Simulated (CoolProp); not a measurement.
Computed with CoolProp (reference Helmholtz-energy equation of state, Akasaka 2012).

**Question.** For CF3OCH3 (HFE-143m), give the phase and the cp (kJ/(kg K)), cv (kJ/(kg K)) at 320.1 K and 0.118 bar.

**Answer.** 
- 320.1 K and 0.118 bar: gas; cp 0.955, cv 0.871
